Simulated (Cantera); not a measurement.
A perfectly stirred reactor is fed with CH₄ : C₂H₆ : O₂ : N₂ = 1 : 0.036 : 3.27 : 12.3 (molar parts), equivalence ratio 0.65, at 5.00 bar; it is adiabatic with a 450 K inlet, and is followed from long to short residence time, starting on the burning branch (τ in s: 0.049, 0.016, 0.0053, 0.0017, 0.00057, 0.00019, 6.2e-05, 2e-05, 6.7e-06).

Computed with Cantera and GRI-Mech 3.0 (53 species, 325 reactions).

One state of this run: T (K) = 1869; x CH₄ = 1.70e-5; x C₂H₆ = 1.32e-7; x O₂ = 0.0688; x CH₂CO = 2.09e-7; x C₂H₂ = 3.79e-7; x H = 7.95e-6; x H₂O₂ = 1.70e-7. x: mole fraction; the columns are a selection and need not sum to one.

Q: Which value of τ (s) does it belong to?
(A) 0.0053
(B) 0.00057
(C) 0.016
(D) 2.0e-5

A: C, 0.016
